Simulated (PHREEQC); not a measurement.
Part of a PHREEQC output (ion-association model, wateq4f.dat) (species under 1e-09 mol/kgw left out):

```
Initial solution 1.

-----------------------------Solution composition------------------------------

	Elements           Molality       Moles

	C(4)              5.100e-03   5.100e-03
	N(-3)             5.100e-03   5.100e-03

----------------------------Description of solution----------------------------

                                       pH  =   7.773      Charge balance
                                       pe  =   4.000
                        Activity of water  =   1.000
                 Ionic strength (mol/kgw)  =   4.962e-03
                       Mass of water (kg)  =   1.000e+00
                 Total alkalinity (eq/kg)  =   5.100e-03
                       Total CO2 (mol/kg)  =   5.100e-03
                       Temperature (°C)  =  25.00
                  Electrical balance (eq)  =  -1.803e-17
 Percent error, 100*(Cat-|An|)/(Cat+|An|)  =  -0.00
                               Iterations  =   5
                                  Total H  = 1.110376e+02
                                  Total O  = 5.552134e+01

----------------------------Distribution of species----------------------------

                                               Log       Log       Log    mole V
   Species          Molality    Activity  Molality  Activity     Gamma  cm³/mol

   OH-             6.411e-07   5.939e-07    -6.193    -6.226    -0.033     (0)
   H+              1.805e-08   1.685e-08    -7.744    -7.773    -0.030      0.00
   H2O             5.551e+01   9.998e-01     1.744    -0.000     0.000     18.07
C(4)          5.100e-03
   HCO3-           4.910e-03   4.562e-03    -2.309    -2.341    -0.032     (0)
   CO2             1.727e-04   1.729e-04    -3.763    -3.762     0.000     (0)
   CO3-2           1.704e-05   1.269e-05    -4.769    -4.896    -0.128     (0)
N(-3)         5.100e-03
   NH4+            4.945e-03   4.585e-03    -2.306    -2.339    -0.033     (0)
   NH3             1.550e-04   1.550e-04    -3.810    -3.810     0.000     (0)

------------------------------Saturation indices-------------------------------

  Phase               SI** log IAP   log K(298 K,   1 atm)

  CO2(g)           -2.29     -3.76   -1.47  CO2
  H2(g)           -23.55    -26.70   -3.15  H2
  H2O(g)           -1.51     -0.00    1.51  H2O
  NH3(g)           -5.58     -3.81    1.77  NH3
  O2(g)           -36.09    -38.99   -2.89  O2

**For a gas, SI = log10(fugacity). Fugacity = pressure * phi / 1 atm.
  For ideal gases, phi = 1.
```

Question: What share of the N does its main species hold, and what mean charge does dissolved N carry?

Answer: NH4+ holds 97 % of the N; over all its species the charge per N is 0.97.

This is a speciation only: nothing precipitates in the calculation. Species that the database lacks are ignored. Rows of some solids may be left out of the saturation table. The pe isn't typed and stays at its default of 4, so the indices of metals, sulfur and redox gases mean little.
